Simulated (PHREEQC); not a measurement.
Part of a PHREEQC output (ion-association model, phreeqc.dat) (species under 1e-09 mol/kgw left out):

```
Initial solution 1.

-----------------------------Solution composition------------------------------

	Elements           Molality       Moles

	Cl                5.800e-02   5.800e-02
	K                 1.580e-01   1.580e-01
	Na                6.000e-02   6.000e-02
	P                 5.000e-02   5.000e-02
	S(6)              6.000e-02   6.000e-02

----------------------------Description of solution----------------------------

                                       pH  =   2.838      Charge balance
                                       pe  =   4.000
    Specific Conductance (µS/cm,  20°C)  = 17913
                        Density (g/cm³)  =   1.01302
                               Volume (L)  =   1.00713
                        Activity of water  =   0.994
                 Ionic strength (mol/kgw)  =   2.497e-01
                       Mass of water (kg)  =   1.000e+00
                 Total alkalinity (eq/kg)  =  -1.000e-02
                       Temperature (°C)  =  20.00
                  Electrical balance (eq)  =  -4.580e-16
 Percent error, 100*(Cat-|An|)/(Cat+|An|)  =  -0.00
                               Iterations  =  12
                                  Total H  = 1.111224e+02
                                  Total O  = 5.594622e+01

----------------------------Distribution of species----------------------------

                                               Log       Log       Log    mole V
   Species          Molality    Activity  Molality  Activity     Gamma  cm³/mol

   H+              1.838e-03   1.452e-03    -2.736    -2.838    -0.102      0.00
   H2O             5.551e+01   9.936e-01     1.744    -0.003     0.000     18.05
Cl            5.800e-02
   Cl-             5.800e-02   4.066e-02    -1.237    -1.391    -0.154     18.32
K             1.580e-01
   K+              1.473e-01   1.026e-01    -0.832    -0.989    -0.157      9.21
   KSO4-           1.072e-02   7.875e-03    -1.970    -2.104    -0.134     34.38
   KHPO4-          3.647e-07   2.678e-07    -6.438    -6.572    -0.134     39.17
Na            6.000e-02
   Na+             5.669e-02   4.193e-02    -1.246    -1.378    -0.131     -1.13
   NaSO4-          3.307e-03   2.429e-03    -2.481    -2.615    -0.134     18.12
   NaHPO4-         1.490e-07   1.094e-07    -6.827    -6.961    -0.134     50.25
P             5.000e-02
   H2PO4-          4.387e-02   3.222e-02    -1.358    -1.492    -0.134     34.00
   H3PO4           6.121e-03   6.484e-03    -2.213    -2.188     0.025     47.12
   HPO4-2          4.813e-06   1.338e-06    -5.318    -5.873    -0.556      8.54
   KHPO4-          3.647e-07   2.678e-07    -6.438    -6.572    -0.134     39.17
   NaHPO4-         1.490e-07   1.094e-07    -6.827    -6.961    -0.134     50.25
S(6)          6.000e-02
   SO4-2           4.392e-02   1.194e-02    -1.357    -1.923    -0.566     15.48
   KSO4-           1.072e-02   7.875e-03    -1.970    -2.104    -0.134     34.38
   NaSO4-          3.307e-03   2.429e-03    -2.481    -2.615    -0.134     18.12
   HSO4-           2.046e-03   1.515e-03    -2.689    -2.820    -0.131     40.31

------------------------------Saturation indices-------------------------------

  Phase               SI** log IAP   log K(293 K,   1 atm)

  H2(g)           -13.72    -16.80   -3.09  H2
  H2O(g)           -1.64     -0.00    1.63  H2O
  Halite           -4.33     -2.77    1.57  NaCl
  O2(g)           -57.56    -60.42   -2.85  O2
  Sylvite          -3.25     -2.38    0.87  KCl

**For a gas, SI = log10(fugacity). Fugacity = pressure * phi / 1 atm.
  For ideal gases, phi = 1.
```

Question: What share of the Na does its main species hold, and what mean charge does dissolved Na carry?

Answer: Na+ holds 94 % of the Na; over all its species the charge per Na is 0.89.

Precipitation was switched off in this run. Complexes and solids missing from the database can't appear. Rows of some solids may be left out of the saturation table. The pe isn't typed and stays at its default of 4, so the indices of metals, sulfur and redox gases mean little.
